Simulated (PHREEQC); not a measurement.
## Acid mine or pickling water

Model water analysis in mg/kgw, 25 °C, pH 3.6, pe 10.8: Na 2370; K 84.6; Ca 243; Mg 12.9; Cl 1300; S(6) as SO4 4230; Sr 1.71.

Cl is adjusted to close the charge balance.
Valence states are taken as typed.

The numbers come from PHREEQC with the ion-association model, phreeqc.dat.

Problem. Give the saturation index SI = log(IAP/K) of Celestite (SrSO4), Halite (NaCl), Sylvite (KCl), Gypsum (CaSO4:2H2O), before anything precipitates. Which could form?

Solution. Celestite -0.69; Halite -4.34; Sylvite -5.37; Gypsum -0.26. All of them are undersaturated. (pH 3.60.)
